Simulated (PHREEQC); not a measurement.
Predominance of Pb at 25 °C: total Pb 0.0001 mol/kgw, in an inert sodium salt; pH is set by adding NaOH or an inert acid, and the ionic strength runs from 0.011 to 0.44 mol/kgw over the map. No CO2 enters from the air. The second axis is log10 of total F in mol/kgw; Pb is present as Pb, under 0.21 atm of O2. The run lets PbF2, Litharge precipitate or redissolve, and no other solid.  Each point names the form that holds most of the Pb.

Model: ion-association model, wateq4f.dat, run in PHREEQC.

```
log total F | pH from 1 to 9 in steps of 0.5
    -1 | a  a  a  a  a  a  a  a  a  a  a  a  a  a  a  b  c
 -1.42 | a  a  a  a  a  a  a  a  a  a  a  a  a  a  a  b  c
 -1.83 | a  a  a  a  a  a  a  a  a  a  a  a  a  a  b  b  c
 -2.25 | a  a  a  a  a  a  a  a  a  a  a  a  a  a  b  b  c
 -2.67 | a  a  a  a  a  a  a  a  a  a  a  a  a  a  b  b  c
 -3.08 | a  a  a  a  a  a  a  a  a  a  a  a  a  a  b  b  c
  -3.5 | a  a  a  a  a  a  a  a  a  a  a  a  a  a  b  b  c
 -3.92 | a  a  a  a  a  a  a  a  a  a  a  a  a  a  b  b  c
 -4.33 | a  a  a  a  a  a  a  a  a  a  a  a  a  a  b  b  c
 -4.75 | a  a  a  a  a  a  a  a  a  a  a  a  a  a  b  b  c
 -5.17 | a  a  a  a  a  a  a  a  a  a  a  a  a  a  b  b  c
 -5.58 | a  a  a  a  a  a  a  a  a  a  a  a  a  a  b  b  c
    -6 | a  a  a  a  a  a  a  a  a  a  a  a  a  a  b  b  c
```

Key: a = Pb+2, b = PbOH+, c = Pb3(OH)4+2.

Phases and species missing from the database can't appear, and slow reactions may keep a real system off this map.
